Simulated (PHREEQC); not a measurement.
PHREEQC input (ion-association model, phreeqc.dat):

```
SOLUTION 1
  temp 25
  units mol/kgw
  pH 7 charge
  Cl 0.055
  Na 0.055
END
SELECTED_OUTPUT 1
  -reset false
  -pH true
  -pe true
  -ionic_strength true
  -water true
  -totals Al Cd Cl Na S S(-2) S(6)
  -molalities H+ Na+ Al+3 Cl- SO4-2 Cd+2 OH- O2 HSO4- S-2
    HS- H2S NaOH NaSO4- AlOH+2 Al(OH)2+ Al(OH)3 Al(OH)4- AlSO4+ Al(SO4)2-
    AlHSO4+2 CdOH+ Cd(OH)2 Cd(OH)3- Cd(OH)4-2 Cd2OH+3 CdOHCl CdCl+ CdCl2 CdCl3-
    CdSO4 Cd(SO4)2-2 CdHS+ Cd(HS)2 Cd(HS)3- Cd(HS)4-2
  -equilibrium_phases Gibbsite Halite Cd(OH)2
PRINT
  -reset false
USE solution 1
REACTION 1
  CdSO4 1
  0 0.00833 0.0167 0.025 0.0333 0.0417 0.05 0.0583 0.0667 0.075 0.0833 0.0917 0.1 moles
EQUILIBRIUM_PHASES 1
  Gibbsite 0 0.5
  Halite 0 0
  Cd(OH)2 0 0
  O2(g) -0.68 10
END
```

Selected output (columns that matter, 13 of 13 rows; CdSO4 added (mol) added in front):

```
CdSO4 added (mol)	pH	mu	Al	Cd	S	m_H+	m_Na+	m_Al+3	m_Cl-	m_SO4-2	m_Cd+2	m_OH-	m_NaSO4-	m_AlOH+2
0	6.9361	0.055	3.2356e-08	0	0	1.363e-07	0.055	8.7038e-13	0.055	0	0	1.0834e-07	0	3.7523e-11
0.00833	5.9955	0.072693	2.2823e-08	0.00833	0.00833	1.2052e-06	0.054251	6.5304e-10	0.049265	0.0067006	0.0023853	1.2729e-08	0.0007488	3.0905e-09
0.0167	5.9091	0.088998	3.1411e-08	0.0167	0.0167	1.4849e-06	0.053732	1.2974e-09	0.045119	0.012215	0.0049007	1.0635e-08	0.0012682	4.8834e-09
0.025	5.8692	0.10415	3.9043e-08	0.025	0.025	1.6407e-06	0.053355	1.8346e-09	0.041957	0.016793	0.0074449	9.8509e-09	0.0016449	6.1578e-09
0.0333	5.8446	0.1186	4.6045e-08	0.0333	0.0333	1.7477e-06	0.053067	2.3061e-09	0.039402	0.02072	0.010019	9.4307e-09	0.0019333	7.1828e-09
0.0417	5.8269	0.13273	5.2644e-08	0.0417	0.0417	1.8306e-06	0.052836	2.7419e-09	0.037243	0.024197	0.012647	9.16e-09	0.0021641	8.0759e-09
0.05	5.8133	0.14634	5.8794e-08	0.05	0.05	1.8979e-06	0.052651	3.1472e-09	0.035415	0.027253	0.015265	8.9699e-09	0.0023492	8.8706e-09
0.0583	5.8021	0.15968	6.4663e-08	0.0583	0.0583	1.956e-06	0.052497	3.5369e-09	0.033817	0.03001	0.017903	8.8236e-09	0.002503	9.6085e-09
0.0667	5.7923	0.17298	7.0386e-08	0.0667	0.0667	2.0084e-06	0.052366	3.9223e-09	0.032383	0.032556	0.020591	8.7028e-09	0.0026344	1.0317e-08
0.075	5.7837	0.18597	7.5882e-08	0.075	0.075	2.0557e-06	0.052254	4.2988e-09	0.031112	0.034872	0.023264	8.6011e-09	0.0027456	1.0991e-08
0.0833	5.7759	0.19883	8.1266e-08	0.0833	0.0833	2.0999e-06	0.052158	4.6744e-09	0.02996	0.037023	0.025952	8.5111e-09	0.0028422	1.1648e-08
0.0917	5.7686	0.21174	8.6638e-08	0.0917	0.0917	2.1421e-06	0.052072	5.0564e-09	0.028895	0.039057	0.028687	8.4283e-09	0.002928	1.2301e-08
0.1	5.7618	0.22441	9.1902e-08	0.1	0.1	2.182e-06	0.051997	5.4377e-09	0.027928	0.040945	0.031402	8.3523e-09	0.0030031	1.2941e-08
```
